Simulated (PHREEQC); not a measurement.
Part of a PHREEQC output (ion-association model, wateq4f.dat) (species under 1e-09 mol/kgw left out):

```
Initial solution 1.

-----------------------------Solution composition------------------------------

	Elements           Molality       Moles

	Cl                1.680e-01   1.680e-01
	Mn(2)             1.400e-02   1.400e-02
	N(-3)             1.400e-01   1.400e-01
	Sr                3.400e-02   3.400e-02

----------------------------Description of solution----------------------------

                                       pH  =   9.344      Charge balance
                                       pe  =   4.000
                        Activity of water  =   0.994
                 Ionic strength (mol/kgw)  =   2.108e-01
                       Mass of water (kg)  =   1.000e+00
                 Total alkalinity (eq/kg)  =   6.800e-02
                       Temperature (°C)  =  25.00
                  Electrical balance (eq)  =   6.018e-17
 Percent error, 100*(Cat-|An|)/(Cat+|An|)  =   0.00
                               Iterations  =   7
                                  Total H  = 1.115051e+02
                                  Total O  = 5.550653e+01

----------------------------Distribution of species----------------------------

                                               Log       Log       Log    mole V
   Species          Molality    Activity  Molality  Activity     Gamma  cm³/mol

   OH-             3.125e-05   2.196e-05    -4.505    -4.658    -0.153     (0)
   H2O             5.551e+01   9.940e-01     1.744    -0.003     0.000     18.07
Cl            1.680e-01
   Cl-             1.655e-01   1.171e-01    -0.781    -0.931    -0.150     (0)
   MnCl+           2.358e-03   1.734e-03    -2.627    -2.761    -0.133     (0)
   MnCl2           8.444e-05   8.864e-05    -4.073    -4.052     0.021     (0)
   MnCl3-          3.888e-06   2.859e-06    -5.410    -5.544    -0.133     (0)
Mn(2)         1.400e-02
   Mn+2            1.128e-02   3.634e-03    -1.948    -2.440    -0.492     (0)
   MnCl+           2.358e-03   1.734e-03    -2.627    -2.761    -0.133     (0)
   MnOH+           2.786e-04   2.049e-04    -3.555    -3.688    -0.133     (0)
   MnCl2           8.444e-05   8.864e-05    -4.073    -4.052     0.021     (0)
   MnCl3-          3.888e-06   2.859e-06    -5.410    -5.544    -0.133     (0)
N(-3)         1.400e-01
   NH4+            7.231e-02   5.382e-02    -1.141    -1.269    -0.128     (0)
   NH3             6.769e-02   6.769e-02    -1.169    -1.169     0.000     (0)
Sr            3.400e-02
   Sr+2            3.400e-02   1.083e-02    -1.469    -1.965    -0.497     (0)
   SrOH+           1.657e-06   1.218e-06    -5.781    -5.914    -0.133     (0)

------------------------------Saturation indices-------------------------------

  Phase               SI** log IAP   log K(298 K,   1 atm)

  Birnessite       -0.67     42.93   43.60  MnO2
  H2(g)           -26.69    -29.84   -3.15  H2
  H2O(g)           -1.51     -0.00    1.51  H2O
  Hausmannite      14.39     75.42   61.03  Mn3O4
  Manganite         4.25     29.59   25.34  MnOOH
  MnCl2:4H2O       -7.02     -4.31    2.71  MnCl2:4H2O
  NH3(g)           -2.94     -1.17    1.77  NH3
  Nsutite           0.37     42.93   42.56  MnO2
  O2(g)           -29.82    -32.71   -2.89  O2
  Pyrochroite       1.04     16.24   15.20  Mn(OH)2
  Pyrolusite        1.55     42.93   41.38  MnO2

**For a gas, SI = log10(fugacity). Fugacity = pressure * phi / 1 atm.
  For ideal gases, phi = 1.
```

Q: What share of the Cl does its main species hold, and what mean charge does dissolved Cl carry?

A: Cl- holds 98 % of the Cl; over all its species the charge per Cl is -0.97.

Precipitation was switched off in this run. Saturation is exceeded, for instance for Pyrochroite; the values hold only as long as no solid forms. Rows of some solids may be left out of the saturation table. The pe isn't typed and stays at its default of 4, so the indices of metals, sulfur and redox gases mean little.
